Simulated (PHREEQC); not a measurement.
Dissolve 0.034 mol/kgw AlCl3 at 85 °C. Closed to the air; pH follows from the charge balance.

The numbers come from PHREEQC with the ion-association model, wateq4f.dat.

### Question
Give the saturation index SI = log(IAP/K) of Boehmite (AlOOH), Gibbsite (Al(OH)3), Al(OH)3(a) (Al(OH)3), before anything precipitates. Which could form?

### Answer
Boehmite +0.59; Gibbsite +0.40; Al(OH)3(a) -1.83. Supersaturated: Boehmite, Gibbsite. (pH 2.73.)

At this temperature some constants are extrapolated from 25 °C, and those without enthalpy data are left unchanged.
